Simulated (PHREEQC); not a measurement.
## Metal-bearing waste water: an equilibrium model

Make-up at 35 °C and 100 atm: 0.014 mol/kgw FeCl3, 0.11 mol/kgw CaCl2, 0.00119 mol/kgw HCl and 0.004 mol/kgw NaCl. Closed to the air; pH follows from the charge balance.

Computed with PHREEQC (ion-association model, phreeqc.dat).

**Question.** Give the saturation index SI = log(IAP/K) of Hematite (Fe2O3), Goethite (FeOOH), before anything precipitates. Which could form?

**Answer.** Hematite +11.49; Goethite +4.72. Supersaturated: Hematite, Goethite. (pH 2.36.)

Under pressure, the constants of complexes without a molar volume in the database are unreliable.
